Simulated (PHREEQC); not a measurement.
0.013 g of hydrous ferric oxide (600 m²/g; 0.2 weak and 0.005 strong sites per Fe, Dzombak-Morel constants, diffuse double layer) in 1 kg of water with 0.01 mol/kgw of an inert sodium salt and 3.2e-05 mol NaF, 4.4e-08 mol Na2SO4 and 4.1e-08 mol CdCl2, at 25 °C; the pH is set by adding NaOH or the inert anion's acid. Oxygen is held at 0.21 atm. CO2 from the air is kept out. Nothing may precipitate in this run.

Base run: PHREEQC, ion-association model, wateq4f.dat. Each further column changes one thing. The table gives F sorbed (%).

```
pH    base  no electrostatic term (-no_edl)  background salt from 0.01 to 0.001 mol/kgw  oxide from 0.013 to 0.065 g/kgw
----  ----  -------------------------------  ------------------------------------------  -------------------------------
4     25.7                              0.1                                        35.8                             73.6
4.75  17.8                              0.1                                        24.3                                ?
5.12  13.4                              0.1                                        18.2                                ?
5.88   5.9                              0.1                                           ?                             24.6
6.25   3.4                              0.1                                         4.5                                ?
7      0.9                              0.1                                         1.1                              4.3
7.75   0.2                              0.1                                         0.2                              0.9
8.12   0.1                              0.1                                         0.1                              0.4
8.88   0.0                              0.1                                         0.0                              0.1
9.25   0.0                              0.0                                         0.0                              0.0
10     0.0                              0.0                                         0.0                              0.0
```

Question: Fill in the missing entries.

Answer: 
- 4.75, oxide from 0.013 to 0.065 g/kgw: 58.7
- 5.12, oxide from 0.013 to 0.065 g/kgw: 48.0
- 5.88, background salt from 0.01 to 0.001 mol/kgw: 7.9
- 6.25, oxide from 0.013 to 0.065 g/kgw: 15.3
